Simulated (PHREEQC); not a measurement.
Part of a PHREEQC output (ion-association model, wateq4f.dat) (species under 1e-09 mol/kgw left out):

```
Initial solution 1.

-----------------------------Solution composition------------------------------

	Elements           Molality       Moles

	Cl                8.190e-03   8.190e-03
	K                 1.900e-04   1.900e-04
	Na                1.820e-04   1.820e-04
	S(6)              9.100e-05   9.100e-05
	Sr                4.000e-03   4.000e-03

----------------------------Description of solution----------------------------

                                       pH  =   7.236      Charge balance
                                       pe  =   4.000
                        Activity of water  =   1.000
                 Ionic strength (mol/kgw)  =   1.238e-02
                       Mass of water (kg)  =   1.000e+00
                 Total alkalinity (eq/kg)  =  -6.795e-17
                       Temperature (°C)  =  11.00
                  Electrical balance (eq)  =  -1.763e-12
 Percent error, 100*(Cat-|An|)/(Cat+|An|)  =  -0.00
                               Iterations  =   3
                                  Total H  = 1.110124e+02
                                  Total O  = 5.550658e+01

----------------------------Distribution of species----------------------------

                                               Log       Log       Log    mole V
   Species          Molality    Activity  Molality  Activity     Gamma  cm³/mol

   H+              6.395e-08   5.808e-08    -7.194    -7.236    -0.042      0.00
   OH-             6.161e-08   5.501e-08    -7.210    -7.260    -0.049     (0)
   H2O             5.551e+01   9.998e-01     1.744    -0.000     0.000     18.02
Cl            8.190e-03
   Cl-             8.190e-03   7.315e-03    -2.087    -2.136    -0.049     (0)
K             1.900e-04
   K+              1.900e-04   1.697e-04    -3.721    -3.770    -0.049     (0)
   KSO4-           4.742e-08   4.262e-08    -7.324    -7.370    -0.046     (0)
Na            1.820e-04
   Na+             1.820e-04   1.631e-04    -3.740    -3.788    -0.048     (0)
   NaSO4-          3.828e-08   3.440e-08    -7.417    -7.463    -0.046     (0)
S(6)          9.100e-05
   SO4-2           7.127e-05   4.619e-05    -4.147    -4.335    -0.188     (0)
   SrSO4           1.965e-05   1.970e-05    -4.707    -4.705     0.001     (0)
   KSO4-           4.742e-08   4.262e-08    -7.324    -7.370    -0.046     (0)
   NaSO4-          3.828e-08   3.440e-08    -7.417    -7.463    -0.046     (0)
Sr            4.000e-03
   Sr+2            3.980e-03   2.601e-03    -2.400    -2.585    -0.185     (0)
   SrSO4           1.965e-05   1.970e-05    -4.707    -4.705     0.001     (0)
   SrOH+           2.558e-09   2.296e-09    -8.592    -8.639    -0.047     (0)

------------------------------Saturation indices-------------------------------

  Phase               SI** log IAP   log K(284 K,   1 atm)

  Celestite        -0.29     -6.92   -6.63  SrSO4
  H2(g)           -22.47    -25.56   -3.09  H2
  H2O(g)           -1.89     -0.00    1.89  H2O
  Halite           -7.47     -5.92    1.55  NaCl
  Mirabilite      -10.11    -11.91   -1.80  Na2SO4:10H2O
  O2(g)           -43.23    -46.00   -2.78  O2
  Thenardite      -11.75    -11.91   -0.16  Na2SO4

**For a gas, SI = log10(fugacity). Fugacity = pressure * phi / 1 atm.
  For ideal gases, phi = 1.
```

**Question.** What share of the S does its main species hold, and what mean charge does dissolved S carry?

**Answer.** SO4-2 holds 78 % of the S; over all its species the charge per S is -1.57.

Precipitation was switched off in this run. Species that the database lacks are ignored. Constants without temperature data keep their 25 °C values here. Rows of some solids may be left out of the saturation table. The pe isn't typed and stays at its default of 4, so the indices of metals, sulfur and redox gases mean little. Solids whose constants lack an enthalpy keep their 25 °C log K in the table.
